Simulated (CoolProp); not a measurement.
The fluid at 474.33 K and 1.31 MPa (stagnation) flows isentropically through a choked orifice. The same conditions are run with several fluids, on thermodynamics alone (safety and materials aside).

Values from CoolProp's reference Helmholtz-energy equation of state of each fluid (1-butene: Lemmon 2005; diethyl ether: Thol 2014; R407C: Lemmon 2003; hydrogen chloride: Thol 2018; sulfur hexafluoride: Guder 2009). Blends and air are pseudo-pure fits.

```tsv
fluid	throat to inlet pressure ratio	mass flux (kg/(m² s))	throat temperature (K)
1-butene	0.598	3150	456.0
diethyl ether	0.609	3640	459.3
R407C	0.587	3900	450.8
hydrogen chloride	0.528	2750	394.8
sulfur hexafluoride	0.593	5010	457.1
```
